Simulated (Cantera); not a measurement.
Feed: 1 mol CH3SiCl3, a varied amount of C3H8, 20 mol H2, at 0.133 bar.

Points: T (K) = 1900, 1950, 2000, 2050, 2100, 2150, 2200, 2250, 2300, 2350, 2400, 2450; n(C3H8) (mol) = 0.011, 0.015, 0.021, 0.029, 0.04, 0.055, 0.077, 0.11, 0.15, 0.21, 0.29, 0.4, 0.56.

Cantera's Mixture.equilibrate('TP', solver="vcs", rtol=1e-11, max_steps=5000) on the NASA tables stopped like this:

```
ERROR: FAILURE its = 5001!

*******************************************************************************
CanteraError thrown by MultiPhase::equilibrate:
VCS solver failed. Return code: -1
*******************************************************************************
```

### Question
What got this run through?

### Answer
Several could match; the one computed here: The failure is numerical, not chemical. The same input converged with solver="gibbs", rtol=1e-10, max_steps=50000, and the result passed a check of the equilibrium conditions:
```
   1900      0.011  C(gr) + SiC(b)
   1900      0.015  C(gr) + SiC(b)
   1900      0.021  C(gr) + SiC(b)
   1900      0.029  C(gr) + SiC(b)
   1900       0.04  C(gr) + SiC(b)
   1900      0.055  C(gr) + SiC(b)
   1900      0.077  C(gr) + SiC(b)
   1900       0.11  C(gr) + SiC(b)
   1900       0.15  C(gr) + SiC(b)
   1900       0.21  C(gr) + SiC(b)
   1900       0.29  C(gr) + SiC(b)
   1900        0.4  C(gr) + SiC(b)
   1900       0.56  C(gr) + SiC(b)
   1950      0.011  C(gr) + SiC(b)
   1950      0.015  C(gr) + SiC(b)
   1950      0.021  C(gr) + SiC(b)
   1950      0.029  C(gr) + SiC(b)
   1950       0.04  C(gr) + SiC(b)
   1950      0.055  C(gr) + SiC(b)
   1950      0.077  C(gr) + SiC(b)
   1950       0.11  C(gr) + SiC(b)
   1950       0.15  C(gr) + SiC(b)
   1950       0.21  C(gr) + SiC(b)
   1950       0.29  C(gr) + SiC(b)
   1950        0.4  C(gr) + SiC(b)
   1950       0.56  C(gr) + SiC(b)
   2000      0.011  C(gr) + SiC(b)
   2000      0.015  C(gr) + SiC(b)
   2000      0.021  C(gr) + SiC(b)
   2000      0.029  C(gr) + SiC(b)
   2000       0.04  C(gr) + SiC(b)
   2000      0.055  C(gr) + SiC(b)
   2000      0.077  C(gr) + SiC(b)
   2000       0.11  C(gr) + SiC(b)
   2000       0.15  C(gr) + SiC(b)
   2000       0.21  C(gr) + SiC(b)
   2000       0.29  C(gr) + SiC(b)
   2000        0.4  C(gr) + SiC(b)
   2000       0.56  C(gr) + SiC(b)
   2050      0.011  C(gr) + SiC(b)
   2050      0.015  C(gr) + SiC(b)
   2050      0.021  C(gr) + SiC(b)
   2050      0.029  C(gr) + SiC(b)
   2050       0.04  C(gr) + SiC(b)
   2050      0.055  C(gr) + SiC(b)
   2050      0.077  C(gr) + SiC(b)
   2050       0.11  C(gr) + SiC(b)
   2050       0.15  C(gr) + SiC(b)
   2050       0.21  C(gr) + SiC(b)
   2050       0.29  C(gr) + SiC(b)
   2050        0.4  C(gr) + SiC(b)
   2050       0.56  C(gr) + SiC(b)
   2100      0.011  C(gr) + SiC(b)
   2100      0.015  C(gr) + SiC(b)
   2100      0.021  C(gr) + SiC(b)
   2100      0.029  C(gr) + SiC(b)
   2100       0.04  C(gr) + SiC(b)
   2100      0.055  C(gr) + SiC(b)
   2100      0.077  C(gr) + SiC(b)
   2100       0.11  C(gr) + SiC(b)
   2100       0.15  C(gr) + SiC(b)
   2100       0.21  C(gr) + SiC(b)
   2100       0.29  C(gr) + SiC(b)
   2100        0.4  C(gr) + SiC(b)
   2100       0.56  C(gr) + SiC(b)
   2150      0.011  C(gr) + SiC(b)
   2150      0.015  C(gr) + SiC(b)
   2150      0.021  C(gr) + SiC(b)
   2150      0.029  C(gr) + SiC(b)
   2150       0.04  C(gr) + SiC(b)
   2150      0.055  C(gr) + SiC(b)
   2150      0.077  C(gr) + SiC(b)
   2150       0.11  C(gr) + SiC(b)
   2150       0.15  C(gr) + SiC(b)
   2150       0.21  C(gr) + SiC(b)
   2150       0.29  C(gr) + SiC(b)
   2150        0.4  C(gr) + SiC(b)
   2150       0.56  C(gr) + SiC(b)
   2200      0.011  C(gr) + SiC(b)
   2200      0.015  C(gr) + SiC(b)
   2200      0.021  C(gr) + SiC(b)
   2200      0.029  C(gr) + SiC(b)
   2200       0.04  C(gr) + SiC(b)
   2200      0.055  C(gr) + SiC(b)
   2200      0.077  C(gr) + SiC(b)
   2200       0.11  C(gr) + SiC(b)
   2200       0.15  C(gr) + SiC(b)
   2200       0.21  C(gr) + SiC(b)
   2200       0.29  C(gr) + SiC(b)
   2200        0.4  C(gr) + SiC(b)
   2200       0.56  C(gr) + SiC(b)
   2250      0.011  C(gr) + SiC(b)
   2250      0.015  C(gr) + SiC(b)
   2250      0.021  C(gr) + SiC(b)
   2250      0.029  C(gr) + SiC(b)
   2250       0.04  C(gr) + SiC(b)
   2250      0.055  C(gr) + SiC(b)
   2250      0.077  C(gr) + SiC(b)
   2250       0.11  C(gr) + SiC(b)
   2250       0.15  C(gr) + SiC(b)
   2250       0.21  C(gr) + SiC(b)
   2250       0.29  C(gr) + SiC(b)
   2250        0.4  C(gr) + SiC(b)
   2250       0.56  C(gr) + SiC(b)
   2300      0.011  SiC(b)
   2300      0.015  C(gr) + SiC(b)
   2300      0.021  C(gr) + SiC(b)
   2300      0.029  C(gr) + SiC(b)
   2300       0.04  C(gr) + SiC(b)
   2300      0.055  C(gr) + SiC(b)
   2300      0.077  C(gr) + SiC(b)
   2300       0.11  C(gr) + SiC(b)
   2300       0.15  C(gr) + SiC(b)
   2300       0.21  C(gr) + SiC(b)
   2300       0.29  C(gr) + SiC(b)
   2300        0.4  C(gr) + SiC(b)
   2300       0.56  C(gr) + SiC(b)
   2350      0.011  SiC(b)
   2350      0.015  SiC(b)
   2350      0.021  C(gr) + SiC(b)
   2350      0.029  C(gr) + SiC(b)
   2350       0.04  C(gr) + SiC(b)
   2350      0.055  C(gr) + SiC(b)
   2350      0.077  C(gr) + SiC(b)
   2350       0.11  C(gr) + SiC(b)
   2350       0.15  C(gr) + SiC(b)
   2350       0.21  C(gr) + SiC(b)
   2350       0.29  C(gr) + SiC(b)
   2350        0.4  C(gr) + SiC(b)
   2350       0.56  C(gr) + SiC(b)
   2400      0.011  SiC(b)
   2400      0.015  SiC(b)
   2400      0.021  SiC(b)
   2400      0.029  C(gr) + SiC(b)
   2400       0.04  C(gr) + SiC(b)
   2400      0.055  C(gr) + SiC(b)
   2400      0.077  C(gr) + SiC(b)
   2400       0.11  C(gr) + SiC(b)
   2400       0.15  C(gr) + SiC(b)
   2400       0.21  C(gr) + SiC(b)
   2400       0.29  C(gr) + SiC(b)
   2400        0.4  C(gr) + SiC(b)
   2400       0.56  C(gr) + SiC(b)
   2450      0.011  SiC(b)
   2450      0.0
```

The gas is ideal and each condensed phase is pure. The feed counts by its element totals alone. The tables' values for SiCl3 are old estimates.
